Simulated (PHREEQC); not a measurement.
PHREEQC input (ion-association model, wateq4f.dat):

```
SOLUTION 1
  temp 25
  units mol/kgw
  pH 7 charge
  Cl 0.0162
  Ba 0.0026
  F 0.001
  Na 0.001
  K 0.011
END
```

Output (species under 1e-12 mol/kgw left out):

```
Initial solution 1.

-----------------------------Solution composition------------------------------

	Elements           Molality       Moles

	Ba                2.600e-03   2.600e-03
	Cl                1.620e-02   1.620e-02
	F                 1.000e-03   1.000e-03
	K                 1.100e-02   1.100e-02
	Na                1.000e-03   1.000e-03

----------------------------Description of solution----------------------------

                                       pH  =   7.160      Charge balance
                                       pe  =   4.000
                        Activity of water  =   0.999
                 Ionic strength (mol/kgw)  =   1.980e-02
                       Mass of water (kg)  =   1.000e+00
                 Total alkalinity (eq/kg)  =  -1.913e-19
                       Temperature (°C)  =  25.00
                  Electrical balance (eq)  =   5.624e-18
 Percent error, 100*(Cat-|An|)/(Cat+|An|)  =   0.00
                               Iterations  =   4
                                  Total H  = 1.110124e+02
                                  Total O  = 5.550622e+01

----------------------------Distribution of species----------------------------

                                               Log       Log       Log    mole V
   Species          Molality    Activity  Molality  Activity     Gamma  cm³/mol

   OH-             1.668e-07   1.446e-07    -6.778    -6.840    -0.062     (0)
   H+              7.773e-08   6.917e-08    -7.109    -7.160    -0.051      0.00
   H2O             5.551e+01   9.995e-01     1.744    -0.000     0.000     18.07
Ba            2.600e-03
   Ba+2            2.600e-03   1.520e-03    -2.585    -2.818    -0.233     (0)
   BaOH+           8.510e-10   7.441e-10    -9.070    -9.128    -0.058     (0)
Cl            1.620e-02
   Cl-             1.620e-02   1.406e-02    -1.790    -1.852    -0.061     (0)
F             1.000e-03
   F-              9.995e-04   8.670e-04    -3.000    -3.062    -0.062     (0)
   NaF             4.333e-07   4.352e-07    -6.363    -6.361     0.002     (0)
   HF              8.953e-08   8.994e-08    -7.048    -7.046     0.002     (0)
   HF2-            3.449e-10   2.992e-10    -9.462    -9.524    -0.062     (0)
K             1.100e-02
   K+              1.100e-02   9.548e-03    -1.959    -2.020    -0.061     (0)
Na            1.000e-03
   Na+             9.996e-04   8.724e-04    -3.000    -3.059    -0.059     (0)
   NaF             4.333e-07   4.352e-07    -6.363    -6.361     0.002     (0)

------------------------------Saturation indices-------------------------------

  Phase               SI** log IAP   log K(298 K,   1 atm)

  BaF2             -3.18     -8.94   -5.76  BaF2
  H2(g)           -22.32    -25.47   -3.15  H2
  H2O(g)           -1.51     -0.00    1.51  H2O
  Halite           -6.49     -4.91    1.58  NaCl
  O2(g)           -38.55    -41.44   -2.89  O2

**For a gas, SI = log10(fugacity). Fugacity = pressure * phi / 1 atm.
  For ideal gases, phi = 1.
```

No solid was allowed to form. Rows of some solids may be left out of the saturation table. The pe isn't typed and stays at its default of 4, so the indices of metals, sulfur and redox gases mean little.
